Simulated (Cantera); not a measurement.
A Cantera script and what it prints.

```python
import numpy as np
import cantera as ct

gas_names = [...]  # 139 gases of nasa_gas.yaml made of C, H, N, O, Ti
cond_names = """
    C(gr) C6H6(L) C7H8(L) C8H18(L),n-octa H2O(s) H2O(L) Ti(a) Ti(b) Ti(L) TiC(s) TiC(L) TiN(s) TiN(L)
    TiO(a) TiO(b) TiO(L) TiO2(ru) TiO2(L) Ti2O3(a) Ti2O3(b) Ti2O3(L) Ti3O5(a) Ti3O5(b) Ti3O5(L) Ti4O7(s)
    Ti4O7(L)
""".split()


# ... load() reads the species with a 1 bar reference pressure and builds the phases ...
atoms = {
    'Ti(OiPr)4': {'Ti': 1, 'C': 12, 'H': 28, 'O': 4},
    'N2': {'N': 2},
    'H2': {'H': 2},
}
top_T = {'C(gr)': 4500}  # K; cautious upper limits of use, not melting points


# ... equilibrate(T, P, feed) seeds the gas with the atoms and calls Mixture.equilibrate('TP', solver="vcs", rtol=1e-11, max_steps=5000) ...
results = []
feed = {'Ti(OiPr)4': 1, 'N2': 0.29, 'H2': 370}  # mol
for P in [10, 25, 63, 160, 400, 1000, 2500, 6300, 16000, 40000, 100000]:
    for T in [1000, 1150, 1300, 1450, 1600, 1750, 1900, 2050, 2200]:
        mix = equilibrate(T, P, feed)
        results.append((T, P, feed, dict(zip(mix.species_names, mix.species_moles))))

for T, P, feed, n in results:
    print(f"{T:7g} {P:10.4g}  " + (" + ".join(c for c in cond_names if n.get(c, 0) > 1e-12) or "gas only"))
```

Result:

```
   1000         10  C(gr) + TiC(s) + TiN(s)
   1150         10  C(gr) + TiC(s)
   1300         10  C(gr) + TiC(s)
   1450         10  C(gr) + TiC(s)
   1600         10  C(gr) + TiC(s)
   1750         10  C(gr) + TiC(s)
   1900         10  C(gr) + TiC(s)
   2050         10  C(gr) + TiC(s)
   2200         10  C(gr) + TiC(s)
   1000         25  C(gr) + TiC(s) + TiN(s)
   1150         25  C(gr) + TiC(s)
   1300         25  C(gr) + TiC(s)
   1450         25  C(gr) + TiC(s)
   1600         25  C(gr) + TiC(s)
   1750         25  C(gr) + TiC(s)
   1900         25  C(gr) + TiC(s)
   2050         25  C(gr) + TiC(s)
   2200         25  C(gr) + TiC(s)
   1000         63  C(gr) + TiC(s) + TiN(s)
   1150         63  C(gr) + TiC(s)
   1300         63  C(gr) + TiC(s)
   1450         63  C(gr) + TiC(s)
   1600         63  C(gr) + TiC(s)
   1750         63  C(gr) + TiC(s)
   1900         63  C(gr) + TiC(s)
   2050         63  C(gr) + TiC(s)
   2200         63  C(gr) + TiC(s)
   1000        160  C(gr) + TiN(s) + Ti3O5(b)
   1150        160  C(gr) + TiC(s)
   1300        160  C(gr) + TiC(s)
   1450        160  C(gr) + TiC(s)
   1600        160  C(gr) + TiC(s)
   1750        160  C(gr) + TiC(s)
   1900        160  C(gr) + TiC(s)
   2050        160  C(gr) + TiC(s)
   2200        160  C(gr) + TiC(s)
   1000        400  C(gr) + TiN(s) + Ti4O7(s)
   1150        400  C(gr) + TiC(s)
   1300        400  C(gr) + TiC(s)
   1450        400  C(gr) + TiC(s)
   1600        400  C(gr) + TiC(s)
   1750        400  C(gr) + TiC(s)
   1900        400  C(gr) + TiC(s)
   2050        400  C(gr) + TiC(s)
   2200        400  C(gr) + TiC(s)
   1000       1000  C(gr) + Ti4O7(s)
   1150       1000  C(gr) + TiC(s) + TiN(s)
   1300       1000  C(gr) + TiC(s)
   1450       1000  C(gr) + TiC(s)
   1600       1000  C(gr) + TiC(s)
   1750       1000  C(gr) + TiC(s)
   1900       1000  C(gr) + TiC(s)
   2050       1000  C(gr) + TiC(s)
   2200       1000  C(gr) + TiC(s)
   1000       2500  C(gr) + Ti4O7(s)
   1150       2500  C(gr) + TiC(s) + TiN(s)
   1300       2500  C(gr) + TiC(s)
   1450       2500  C(gr) + TiC(s)
   1600       2500  C(gr) + TiC(s)
   1750       2500  C(gr) + TiC(s)
   1900       2500  C(gr) + TiC(s)
   2050       2500  C(gr) + TiC(s)
   2200       2500  C(gr) + TiC(s)
   1000       6300  C(gr) + TiO2(ru)
   1150       6300  C(gr) + TiN(s) + Ti3O5(b)
   1300       6300  C(gr) + TiC(s)
   1450       6300  C(gr) + TiC(s)
   1600       6300  C(gr) + TiC(s)
   1750       6300  C(gr) + TiC(s)
   1900       6300  C(gr) + TiC(s)
   2050       6300  C(gr) + TiC(s)
   2200       6300  C(gr) + TiC(s)
   1000    1.6e+04  C(gr) + TiO2(ru)
   1150    1.6e+04  C(gr) + TiN(s) + Ti3O5(b)
   1300    1.6e+04  C(gr) + TiC(s)
   1450    1.6e+04  C(gr) + TiC(s)
   1600    1.6e+04  C(gr) + TiC(s)
   1750    1.6e+04  C(gr) + TiC(s)
   1900    1.6e+04  C(gr) + TiC(s)
   2050    1.6e+04  C(gr) + TiC(s)
   2200    1.6e+04  C(gr) + TiC(s)
   1000      4e+04  TiO2(ru)
   1150      4e+04  C(gr) + Ti4O7(s)
   1300      4e+04  C(gr) + TiC(s) + TiN(s)
   1450      4e+04  C(gr) + TiC(s)
   1600      4e+04  C(gr) + TiC(s)
   1750      4e+04  C(gr) + TiC(s)
   1900      4e+04  C(gr) + TiC(s)
   2050      4e+04  C(gr) + TiC(s)
   2200      4e+04  C(gr) + TiC(s)
   1000      1e+05  TiO2(ru)
   1150      1e+05  C(gr) + Ti4O7(s)
   1300      1e+05  C(gr) + TiC(s) + TiN(s)
   1450      1e+05  C(gr) + TiC(s)
   1600      1e+05  C(gr) + TiC(s)
   1750      1e+05  C(gr) + TiC(s)
   1900      1e+05  C(gr) + TiC(s)
   2050      1e+05  C(gr) + TiC(s)
   2200      1e+05  C(gr) + TiC(s)
```

Cantera equilibrium calculation (NASA polynomials, part measured and part estimated; ideal gas, pure solids and liquids). The feed counts by its element totals alone. Mutual solubility and eutectic melting of coexisting phases are not modelled. TiN, TiC: taken at fixed stoichiometry. Condensed phases not in the tables: Magnéli phases beyond Ti4O7, solid solutions among these carbides, nitrides and lower oxides.
